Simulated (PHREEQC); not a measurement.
Consider water at 25 °C with 0.048 mol ZnSO4, 0.062 mol H3AsO4 and 0.019 mol NaH2PO4 per kg of water. Closed to the air; pH follows from the charge balance.

Model: ion-association model, wateq4f.dat, run in PHREEQC.

Question: Give the saturation index SI = log(IAP/K) of Goslarite (ZnSO4:7H2O), Mirabilite (Na2SO4:10H2O), before anything precipitates. Which could form?

Answer: Goslarite -2.21; Mirabilite -4.80. All of them are undersaturated. (pH 2.06.)

H3PO4, which wateq4f.dat lacks, is added to it with the constant of phreeqc.dat. The database has no phosphate complexes of Zn. The database has no arsenate complexes of Zn.
